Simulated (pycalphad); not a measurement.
CALPHAD calculation (pycalphad, COST 507 light-alloy database (1999)), 1 atm. No gas phase is included, though pure Mg would boil below 1377 °C. These are 1990s assessments: newer ones move some temperatures and phases. Diffusion is slow at the low end, where real alloys seldom reach equilibrium.

**Mg-0.29Si-1.74Cu (at.%): equilibrium cooling sequence**

```json
[
 {"T (°C)": "633.3", "phases above": "LIQUID", "phases below": "HCP_A3 + LIQUID"},
 {"T (°C)": "551.4", "phases above": "HCP_A3 + LIQUID", "phases below": "HCP_A3 + LIQUID + MG2SI"},
 {"T (°C)": "478.4", "phases above": "HCP_A3 + LIQUID + MG2SI", "phases below": "CUMG2 + HCP_A3 + MG2SI"}
]
```

Changes were sought between steps of 50 K, so a narrower field can be missed.

Database names, with the compositions (at.%) that they take in these runs: MG2SI: Mg 67 Si 33; CUMG2: Mg 67 Cu 33. HCP_A3 is hcp.
